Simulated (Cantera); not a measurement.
Standard-state values (1 bar) from the NASA 1993 polynomials, evaluated with Cantera. Values are per mole of reaction as written; species without (g) are pure solids or liquids, kept so even where they would boil at 1 bar.

SiC2(g) + 3 Si(g) = 2 Si2C(g), with ΔH° = -894.0 kJ and ΔS° = -256.2 J/K at 300 K.

Problem. How far is the shortcut ΔG° ≈ ΔH°(300 K) − T·ΔS°(300 K) from the full temperature-dependent value at 925, 1075, 1225, 1375, 1525, 1675, 1825, 1975, 2125 K?

Solution. 
```csv
T (K),shortcut (kJ),full (kJ),difference (kJ),difference in log10 K
925,-657.0,-652.3,-4.7,0.26
1075,-618.5,-612.2,-6.3,0.31
1225,-580.1,-572.1,-8.0,0.34
1375,-541.7,-531.9,-9.8,0.37
1525,-503.3,-491.6,-11.6,0.40
1675,-464.8,-451.3,-13.5,0.42
1825,-426.4,-411.0,-15.4,0.44
1975,-388.0,-370.6,-17.4,0.46
2125,-349.5,-330.2,-19.4,0.48
```
The shortcut ignores the heat-capacity change of the reaction.
